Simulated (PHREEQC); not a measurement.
PHREEQC input (ion-association model, wateq4f.dat):

```
SOLUTION 1
  temp 25
  units mmol/kgw
  pH 7 charge
  S(-2) 1.7
  Na 1.7
  Cl 5.58
  Fe(2) 2.7
END
```

Output (species under 1e-12 mol/kgw left out):

```
Initial solution 1.

-----------------------------Solution composition------------------------------

	Elements           Molality       Moles

	Cl                5.580e-03   5.580e-03
	Fe(2)             2.700e-03   2.700e-03
	Na                1.700e-03   1.700e-03
	S(-2)             1.700e-03   1.700e-03

----------------------------Description of solution----------------------------

                                       pH  =   6.079      Charge balance
                                       pe  =   4.000
                        Activity of water  =   1.000
                 Ionic strength (mol/kgw)  =   7.542e-03
                       Mass of water (kg)  =   1.000e+00
                 Total alkalinity (eq/kg)  =   1.520e-03
                       Temperature (°C)  =  25.00
                  Electrical balance (eq)  =   1.013e-13
 Percent error, 100*(Cat-|An|)/(Cat+|An|)  =   0.00
                               Iterations  =   9
                                  Total H  = 1.110143e+02
                                  Total O  = 5.550622e+01

----------------------------Distribution of species----------------------------

                                               Log       Log       Log    mole V
   Species          Molality    Activity  Molality  Activity     Gamma  cm³/mol

   H+              9.047e-07   8.341e-07    -6.044    -6.079    -0.035      0.00
   OH-             1.317e-08   1.200e-08    -7.881    -7.921    -0.040     (0)
   H2O             5.551e+01   9.998e-01     1.744    -0.000     0.000     18.07
Cl            5.580e-03
   Cl-             5.569e-03   5.078e-03    -2.254    -2.294    -0.040     (0)
   FeCl+           1.051e-05   9.615e-06    -4.978    -5.017    -0.039     (0)
Fe(2)         2.700e-03
   Fe+2            1.943e-03   1.372e-03    -2.711    -2.863    -0.151     (0)
   Fe(HS)2         7.433e-04   7.446e-04    -3.129    -3.128     0.001     (0)
   FeCl+           1.051e-05   9.615e-06    -4.978    -5.017    -0.039     (0)
   Fe(HS)3-        2.192e-06   2.001e-06    -5.659    -5.699    -0.040     (0)
   FeOH+           5.685e-07   5.200e-07    -6.245    -6.284    -0.039     (0)
   Fe(OH)2         5.295e-12   5.305e-12   -11.276   -11.275     0.001     (0)
Na            1.700e-03
   Na+             1.700e-03   1.553e-03    -2.770    -2.809    -0.039     (0)
S(-2)         1.700e-03
   Fe(HS)2         7.433e-04   7.446e-04    -3.129    -3.128     0.001     (0)
   H2S             1.797e-04   1.800e-04    -3.746    -3.745     0.001     (0)
   HS-             2.708e-05   2.468e-05    -4.567    -4.608    -0.040     (0)
   Fe(HS)3-        2.192e-06   2.001e-06    -5.659    -5.699    -0.040     (0)
   S-2             5.107e-12   3.573e-12   -11.292   -11.447    -0.155     (0)

------------------------------Saturation indices-------------------------------

  Phase               SI** log IAP   log K(298 K,   1 atm)

  FeS(ppt)          2.52     -1.39   -3.92  FeS
  H2(g)           -20.16    -23.31   -3.15  H2
  H2O(g)           -1.51     -0.00    1.51  H2O
  H2S(g)           -2.75     -3.74   -1.00  H2S
  Halite           -6.69     -5.10    1.58  NaCl
  Mackinawite       3.26     -1.39   -4.65  FeS
  O2(g)           -42.87    -45.77   -2.89  O2
  Pyrite           26.56      8.08  -18.48  FeS2
  Sulfur           11.58     -3.45  -15.03  S

**For a gas, SI = log10(fugacity). Fugacity = pressure * phi / 1 atm.
  For ideal gases, phi = 1.
```

This is a speciation only: nothing precipitates in the calculation. Examples of supersaturated solids here: Mackinawite, FeS(ppt). Others may be too. The polysulfide entries of wateq4f.dat were taken out for this run. Rows of some solids may be left out of the saturation table. The pe isn't typed and stays at its default of 4, so the indices of metals, sulfur and redox gases mean little.
